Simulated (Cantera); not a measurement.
Cantera with NASA thermochemical tables; ideal gases at 1 bar, condensed phases pure. Values are per mole of reaction as written; species without (g) are pure solids or liquids, kept so even where they would boil at 1 bar.

Al2O3 = Al2O(g) + 2 O(g)

| T (K) | ΔH° (kJ) | ΔS° (J/K) | ΔG° (kJ) | log10 K | condensed phases |
|---|---|---|---|---|---|
| 2125 | 1988.6 | 493.5 | 939.9 | -23.10 | Al2O3(s) |
| 2225 | ? | ? | ? | ? | Al2O3(s) |
| 2325 | 1981.7 | 490.4 | 841.5 | -18.90 | Al2O3(s) |
| 2425 | ? | ? | ? | ? | Al2O3(l) |
| 2525 | ? | ? | ? | ? | Al2O3(l) |
| 2625 | 1844.1 | 432.0 | 710.2 | -14.13 | Al2O3(l) |

Question: Some entries are withheld; supply them.

Answer: 
- 2225, ΔH° (kJ): 1985.2
- 2225, ΔS° (J/K): 492.0
- 2225, ΔG° (kJ): 890.6
- 2225, log10 K: -20.91
- 2425, ΔH° (kJ): 1861.9
- 2425, ΔS° (J/K): 439.0
- 2425, ΔG° (kJ): 797.3
- 2425, log10 K: -17.17
- 2525, ΔH° (kJ): 1853.0
- 2525, ΔS° (J/K): 435.4
- 2525, ΔG° (kJ): 753.6
- 2525, log10 K: -15.59
